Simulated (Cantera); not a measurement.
A freely propagating, adiabatic, planar premixed flame of 7.75 % C2H4, 19.4 % O2, 72.9 % N2, equivalence ratio 1.2, unburnt at 698 K and 430000 Pa; mixture-averaged transport, grid criteria slope 0.08 and curve 0.16, no radiation.

Computed with Cantera and GRI-Mech 3.0 (53 species, 325 reactions). GRI-Mech 3.0 was tuned for natural gas; its chemistry of ethylene as a main component is partial and can be far from experiment. Burning velocities carry a grid error of a few per cent, more on coarse grids.

### Question
Predict: laminar burning velocity; thermal thickness; peak x(CH2CO).

### Answer
```
Property                      Value
------------------------  ---------
laminar burning velocity   301 cm/s
thermal thickness         0.0555 mm
peak x(CH2CO)               0.00459
```
